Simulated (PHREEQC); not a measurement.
PHREEQC input (ion-association model, wateq4f.dat):

```
SOLUTION_SPECIES
  PO4-3 + 3H+ = H3PO4  # constants of phreeqc.dat
    -log_k 21.721
    -delta_h -10.1 kJ
SOLUTION 1
  temp 25
  units mol/kgw
  pH 7 charge
  P 0.063
  Na 0.18
END
```

Output:

```
Initial solution 1.

-----------------------------Solution composition------------------------------

	Elements           Molality       Moles

	Na                1.800e-01   1.800e-01
	P                 6.300e-02   6.300e-02

----------------------------Description of solution----------------------------

                                       pH  =  11.921      Charge balance
                                       pe  =   4.000
                        Activity of water  =   0.996
                 Ionic strength (mol/kgw)  =   3.227e-01
                       Mass of water (kg)  =   1.000e+00
                 Total alkalinity (eq/kg)  =   1.170e-01
                       Temperature (°C)  =  25.00
                  Electrical balance (eq)  =  -2.643e-11
 Percent error, 100*(Cat-|An|)/(Cat+|An|)  =  -0.00
                               Iterations  =  10
                                  Total H  = 1.110463e+02
                                  Total O  = 5.577065e+01

----------------------------Distribution of species----------------------------

                                               Log       Log       Log    mole V
   Species          Molality    Activity  Molality  Activity     Gamma  cm³/mol

   OH-             1.244e-02   8.306e-03    -1.905    -2.081    -0.175     (0)
   H+              1.539e-12   1.200e-12   -11.813   -11.921    -0.108      0.00
   H2O             5.551e+01   9.957e-01     1.744    -0.002     0.000     18.07
H(0)          1.893e-35
   H2              9.465e-36   1.019e-35   -35.024   -34.992     0.032     (0)
Na            1.800e-01
   Na+             1.783e-01   1.286e-01    -0.749    -0.891    -0.142     (0)
   NaHPO4-         1.733e-03   1.243e-03    -2.761    -2.906    -0.144     (0)
O(0)          7.383e-23
   O2              3.692e-23   3.976e-23   -22.433   -22.401     0.032     (0)
P             6.300e-02
   PO4-3           4.156e-02   1.861e-03    -1.381    -2.730    -1.349     (0)
   HPO4-2          1.970e-02   4.955e-03    -1.705    -2.305    -0.600     (0)
   NaHPO4-         1.733e-03   1.243e-03    -2.761    -2.906    -0.144     (0)
   H2PO4-          1.335e-07   9.576e-08    -6.874    -7.019    -0.144     (0)
   H3PO4           1.571e-17   1.692e-17   -16.804   -16.772     0.032     (0)

------------------------------Saturation indices-------------------------------

  Phase               SI** log IAP   log K(298 K,   1 atm)

  H2(g)           -31.84    -34.99   -3.15  H2
  H2O(g)           -1.51     -0.00    1.51  H2O
  O2(g)           -19.51    -22.40   -2.89  O2

**For a gas, SI = log10(fugacity). Fugacity = pressure * phi / 1 atm.
  For ideal gases, phi = 1.
```

This is a speciation only: nothing precipitates in the calculation. Species that the database lacks are ignored. H3PO4, which wateq4f.dat lacks, is added to it with the constant of phreeqc.dat. Rows of some solids may be left out of the saturation table. The pe isn't typed and stays at its default of 4, so the indices of metals, sulfur and redox gases mean little.
